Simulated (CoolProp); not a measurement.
A single-stage vapour-compression cycle with the fluid: evaporating at 322.15 K (dew point), condensing at 353.15 K (bubble point), superheat 10 K, subcooling 5 K, compressor efficiency 0.7, no pressure losses. The same conditions are run with several fluids, on thermodynamics alone (safety and materials aside).

The numbers come from the reference Helmholtz-energy equation of state of each fluid (R1234ze(E): Thol 2016; ammonia: Gao 2020; R1234yf: Lemmon 2022; tetrahydrofuran: Fiedler 2023; n-hexane: Thol 2019; acetone: Lemmon 2006) in CoolProp.

### Question
Rank R1234ze(E), ammonia, R1234yf, tetrahydrofuran, n-hexane, acetone by cooling COP, highest first.

### Answer
tetrahydrofuran (6.87), acetone (6.82), n-hexane (6.71), ammonia (6.13), R1234ze(E) (5.87), R1234yf (5.38)

```tsv
fluid	pressure ratio	discharge temperature (K)	refrigerating effect (kJ/kg)	volumetric capacity (kJ/m³)
R1234ze(E)	2.07	366.2	117	5730
ammonia	2.09	407.2	955	13800
R1234yf	1.98	365.6	93.3	6350
tetrahydrofuran	2.77	377.8	392	589
n-hexane	2.73	358.5	304	509
acetone	2.73	381.9	466	805
```
